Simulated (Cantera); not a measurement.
What does this Cantera script print?

```python
import numpy as np
import cantera as ct

gas = ct.Solution("gri30.yaml")
gas.TPX = 1200, 1200000, {'C2H4': 0.013, 'O2': 0.01, 'N2': 1}
reactor = ct.IdealGasConstPressureReactor(gas, energy="off", clone=False)
net = ct.ReactorNet([reactor])
net.rtol, net.atol = 1e-08, 1e-18
show = ['C2H4', 'O2', 'H2O', 'NO2', 'NO', 'CO2', 'H2O2']
times = np.geomspace(0.0001, 2, 14)

steps = ct.SolutionArray(gas, extra=["t"])
rows = []
print(f"{'t/s':>10s}{'T/K':>9s}{'P/Pa':>11s}" + "".join(f"{s:>11s}" for s in show))
for t in times:
    while net.time < t:
        t_next = net.step()
        steps.append(gas.state, t=t_next)
    rows.append([np.interp(t, steps.t, y) for y in (steps.T, steps.P, *steps(*show).X.T)])
    print(f"{t:10.3e}{rows[-1][0]:9.1f}{rows[-1][1]:11.4g}" + "".join(f"{x:11.3e}" for x in rows[-1][2:]))
rate = np.gradient(steps.T, steps.t)
print("integrator steps:", len(steps.t))
if steps.T.max() > steps.T[0] + 200:
    print(f"time of steepest temperature rise: {steps.t[rate.argmax()]:.4e} s")
gas.TPX = 1200, 1200000, {'C2H4': 0.013, 'O2': 0.01, 'N2': 1}
gas.equilibrate("TP")
print(f"equilibrium (TP): T = {gas.T:.1f} K  " + "  ".join(f"{s} {gas[s].X[0]:.3e}" for s in show))
```

Output:

```
       t/s      T/K       P/Pa       C2H4         O2        H2O        NO2         NO        CO2       H2O2
 1.000e-04   1200.0    1.2e+06  1.271e-02  9.775e-03  1.725e-11  4.857e-27  4.110e-21  2.256e-15  9.618e-17
 2.142e-04   1200.0    1.2e+06  1.271e-02  9.775e-03  7.978e-11  1.432e-25  1.863e-20  1.843e-14  2.202e-15
 4.589e-04   1200.0    1.2e+06  1.271e-02  9.775e-03  8.128e-10  1.792e-23  1.868e-19  2.779e-13  2.120e-13
 9.830e-04   1200.0    1.2e+06  1.271e-02  9.774e-03  9.698e-08  1.922e-19  2.602e-17  4.111e-11  1.789e-09
 2.106e-03   1200.0    1.2e+06  5.880e-03  1.792e-03  5.223e-03  8.880e-11  8.835e-10  3.437e-04  7.031e-07
 4.511e-03   1200.0    1.2e+06  4.916e-03  5.811e-04  5.897e-03  2.406e-11  4.392e-10  4.701e-04  4.979e-08
 9.663e-03   1200.0    1.2e+06  4.484e-03  1.919e-04  6.071e-03  5.520e-12  2.076e-10  5.229e-04  5.982e-09
 2.070e-02   1200.0    1.2e+06  4.214e-03  6.184e-05  6.114e-03  1.217e-12  1.116e-10  5.463e-04  9.102e-10
 4.434e-02   1200.0    1.2e+06  3.983e-03  1.801e-05  6.122e-03  2.544e-13  7.236e-11  5.583e-04  1.531e-10
 9.498e-02   1200.0    1.2e+06  3.731e-03  3.911e-06  6.117e-03  4.443e-14  5.671e-11  5.668e-04  2.220e-11
 2.035e-01   1200.0    1.2e+06  3.432e-03  4.684e-07  6.106e-03  4.918e-15  5.277e-11  5.758e-04  1.950e-12
 4.358e-01   1200.0    1.2e+06  3.086e-03  1.640e-08  6.090e-03  1.659e-16  5.205e-11  5.893e-04  5.673e-14
 9.336e-01   1200.0    1.2e+06  2.738e-03  3.168e-11  6.062e-03  2.723e-19  4.217e-11  6.141e-04  1.285e-16
 2.000e+00   1200.0    1.2e+06  2.517e-03  1.181e-16  6.010e-03  7.427e-21  1.917e-11  6.639e-04  2.251e-17
integrator steps: 2358
equilibrium (TP): T = 1200.0 K  C2H4 3.288e-05  O2 5.171e-26  H2O 9.572e-07  NO2 3.117e-30  NO 1.077e-16  CO2 8.613e-07  H2O2 1.806e-26
```

Model: GRI-Mech 3.0 (53 species, 325 reactions), integrated in Cantera. GRI-Mech 3.0 was tuned for natural gas; its chemistry of ethylene as a main component is partial and can be far from experiment. The pressure lies above the range GRI-Mech 3.0 was tuned for (to about 10 atm).
